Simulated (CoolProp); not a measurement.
Acetone at 448.35 K and 1.33 MPa is compressed adiabatically to 3.85 MPa with isentropic efficiency 0.85. Each further row changes one setting.

Model: reference Helmholtz-energy equation of state, Lemmon 2006, in CoolProp. It is a short technical equation, of lower accuracy than the large ones.

| case | work (kJ/kg) | final temperature (K) | final density (kg/m³) |
|---|---|---|---|
| as stated | 60.3 | 515.3 | 85.1 |
| efficiency 1 | 51.2 | 512.5 | 87.5 |
| efficiency 0.65 | 78.8 | 521.2 | 80.7 |
